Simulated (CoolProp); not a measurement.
The numbers come from the reference Helmholtz-energy equation of state, Akasaka 2012 in CoolProp.

Problem. Give the vapour pressure (MPa), liquid density (kg/m³), vapour density (kg/m³), enthalpy of vaporisation (kJ/kg) of saturated CF3OCH3 (HFE-143m) at 17.85 °C.

Solution. 
| T (°C) | p (MPa) | liquid density (kg/m³) | vapour density (kg/m³) | enthalpy of vaporisation (kJ/kg) |
|---|---|---|---|---|
| 17.85 | 0.463 | 1120 | 22.2 | 184 |
